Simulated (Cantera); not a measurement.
Charge: 1 mol Si, 12 mol NH3, 15 mol CO, equilibrated at 75.0 Torr.

These are equilibrium values from Cantera (NASA tables, ideal gas, pure condensed phases), not measurements of a reactor. Candidate condensed phases: C, C6H6, C7H8, C8H18, H2O, Si, SiC, SiO2, Si2N2O, Si3N4; 151 gas species. The tables hold silica as quartz up to 1696 K and as liquid above; real silica turns to tridymite and cristobalite and melts near 1996 K. Rates play no part.

Q: Which condensed phases are stable at each of these points (T (K)): 600, 750, 900, 1050, 1200, 1350, 1500, 1650, 1800, 1950?

A: 
```json
[
 {"T (K)": "600", "condensed phases": "C(graphite) + SiO2(α-quartz)", "Si condensed (%)": "100.0"},
 {"T (K)": "750", "condensed phases": "C(graphite) + SiO2(α-quartz)", "Si condensed (%)": "100.0"},
 {"T (K)": "900", "condensed phases": "C(graphite) + SiO2(β-quartz)", "Si condensed (%)": "100.0"},
 {"T (K)": "1050", "condensed phases": "C(graphite) + SiO2(β-quartz)", "Si condensed (%)": "100.0"},
 {"T (K)": "1200", "condensed phases": "C(graphite) + SiO2(β-quartz)", "Si condensed (%)": "100.0"},
 {"T (K)": "1350", "condensed phases": "C(graphite) + SiO2(β-quartz)", "Si condensed (%)": "100.0"},
 {"T (K)": "1500", "condensed phases": "C(graphite) + Si2N2O(s)", "Si condensed (%)": "99.8"},
 {"T (K)": "1650", "condensed phases": "C(graphite) + Si2N2O(s)", "Si condensed (%)": "95.8"},
 {"T (K)": "1800", "condensed phases": "SiC(s)", "Si condensed (%)": "48.7"},
 {"T (K)": "1950", "condensed phases": "SiC(s)", "Si condensed (%)": "46.6"}
]
```

From 600 K to 750 K the condensed part is C(graphite) + SiO2(α-quartz). From 900 K to 1350 K the condensed part is C(graphite) + SiO2(β-quartz). From 1500 K to 1650 K the condensed part is C(graphite) + Si2N2O(s). From 1800 K to 1950 K the condensed part is SiC(s).
